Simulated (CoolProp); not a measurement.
CHF3 (R23) at 293.15 K and 2.11 MPa flows at 1.9 m/s in a round tube of 100 mm bore and 45 µm roughness, fully developed (64/Re and Nu = 3.66 if laminar; Colebrook and Gnielinski if turbulent). Each further row changes one setting.

Model: reference Helmholtz-energy equation of state, Penoncello 2003, in CoolProp.

```
case              Reynolds number  Darcy friction factor  pressure drop (Pa/m)  heat-transfer coefficient (W/(m² K))  mass flow (kg/h)
----------------  ---------------  ---------------------  --------------------  ------------------------------------  ----------------
as stated                       ?                      ?                     ?                                     ?                 ?
velocity 3.8 m/s          1880000                 0.0166                  90.3                                   619              8090
diameter 200 mm           1880000                      ?                     ?                                   271                 ?
```

Task: Fill in the missing entries.

Result: 
- as stated, Reynolds number: 939000
- as stated, Darcy friction factor: 0.0169
- as stated, pressure drop (Pa/m): 23.0
- as stated, heat-transfer coefficient (W/(m² K)): 315
- as stated, mass flow (kg/h): 4050
- diameter 200 mm, Darcy friction factor: 0.0146
- diameter 200 mm, pressure drop (Pa/m): 9.90
- diameter 200 mm, mass flow (kg/h): 16200

Viscosity comes from a separate model (Shan 2000). Thermal conductivity comes from a separate model (Shan 2000).
